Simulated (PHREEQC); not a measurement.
NaOH is added in steps, without added water, to 1 kg of water holding 0.0011 mol/kgw HF, 0.00012 mol/kgw H2SiF6, 0.013 mol/kgw H3AsO4 and 0.0083 mol/kgw H2SO4, at 20 °C. Oxygen alone is held at its pressure in air (log pO2 = -0.68). The system is closed to CO2. Precipitation was switched off in this run.

Base run: PHREEQC, ion-association model, wateq4f.dat. Each further column changes one thing. The table gives pH.

```
NaOH added (mol)   base  HF replaced by Na2SiF6 at the same molality  H2SiF6 replaced by Na2SiO3 at the same molality  temperature from 20 to 55 °C  solids may form
----------------  -----  -------------------------------------------  -----------------------------------------------  ----------------------------  ---------------
0                  1.83                                         1.84                                             1.84                    (withheld)             1.83
0.0054             1.95                                         1.96                                             1.96                          2.02             1.95
0.0081             2.02                                         2.03                                             2.03                          2.10             2.02
0.0135             2.18                                         2.20                                             2.19                          2.28             2.18
0.0189             2.40                                         2.42                                             2.42                          2.51             2.40
0.0216             2.54                                         2.57                                             2.57                          2.66             2.54
0.027              2.99                                         3.02                                             3.06                          3.13             2.99
0.0324             5.85                                         4.09                                             6.18                          5.78             5.85
0.0351             6.52                                         5.45                                             6.67                          6.44             6.52
0.0405             7.27                                         6.81                                             7.43                          7.19             7.27
0.0459            10.26                                         7.67                                       (withheld)                          9.74            10.26
0.0486            10.79                                         9.66                                            10.91                         10.23            10.79
0.054             11.33                                        10.91                                       (withheld)                         10.66            11.33
```

Problem. Complete the blanks.

Solution. 
- 0, temperature from 20 to 55 °C: 1.88
- 0.0459, H2SiF6 replaced by Na2SiO3 at the same molality: 10.50
- 0.054, H2SiF6 replaced by Na2SiO3 at the same molality: 11.41

SiF6-2 is the database's only silicon fluoride. Constants without temperature data keep their 25 °C values here. Solids allowed in the column 'solids may form': SiO2(a), Mirabilite.
